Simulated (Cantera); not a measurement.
What does this Cantera script print?

```python
import numpy as np
import cantera as ct

gas_names = [...]  # 95 gases of nasa_gas.yaml made of C, F, H
cond_names = """
    C(gr) C6H6(L) C7H8(L) C8H18(L),n-octa
""".split()


# ... load() reads the species with a 1 bar reference pressure and builds the phases ...
atoms = {
    'CF4': {'C': 1, 'F': 4},
    'CH4': {'C': 1, 'H': 4},
    'H2': {'H': 2},
}
top_T = {'C(gr)': 4500}  # K; cautious upper limits of use, not melting points


# ... equilibrate(T, P, feed) seeds the gas with the atoms and calls Mixture.equilibrate('TP', solver="vcs", rtol=1e-11, max_steps=5000) ...
results = []
feed = {'CF4': 1, 'CH4': 0.19, 'H2': 0.09}  # mol
T = 2775  # K
P = 100000  # Pa
mix = equilibrate(T, P, feed)
results.append((T, P, feed, dict(zip(mix.species_names, mix.species_moles))))
print(gas.report(threshold=1e-05))
for i in range(1, mix.n_phases):
    print(f"{mix.phase(i).name:16s} {mix.phase_moles(i):12.5e} mol")
```

Result:

```
       temperature   2775 K
          pressure   1e+05 Pa
           density   0.16515 kg/m^3
  mean mol. weight   38.105 kg/kmol
   phase of matter   gas

                          1 kg             1 kmol
                     ---------------   ---------------
          enthalpy       -3.8469e+06       -1.4659e+08  J
   internal energy       -4.4525e+06       -1.6966e+08  J
           entropy            8263.6        3.1488e+05  J/K
    Gibbs function       -2.6779e+07       -1.0204e+09  J
 heat capacity c_p            1303.1             49654  J/K
 heat capacity c_v            1084.9             41340  J/K

                      mass frac. Y      mole frac. X     chem. pot. / RT
                     ---------------   ---------------   ---------------
                CF         0.0074119         0.0091079           -24.699
               CF2           0.44885           0.34201           -45.887
               CF3          0.039687          0.021915           -67.076
               CF4           0.23048          0.099793           -88.265
              CHF3        5.2804e-05        2.8739e-05           -84.373
              C2F2         0.0001566        9.6213e-05           -49.397
              C2F4        0.00016156        6.1554e-05           -91.775
                C3         2.189e-05        2.3149e-05           -10.529
                 F          0.065261           0.13089           -21.189
                 H        1.7875e-06         6.757e-05           -17.297
                HF            0.2079           0.39598           -38.486
     [  +84 minor]        1.4451e-05        1.8696e-05

C(gr)             6.68357e-02 mol
```

Equilibrium computed with Cantera from the NASA thermochemical tables; the gas is ideal and each condensed phase is pure. The tables' values for C2F4 are old estimates; treat these amounts as uncertain. Gases not in the tables: C2F6 and larger saturated fluorocarbons.
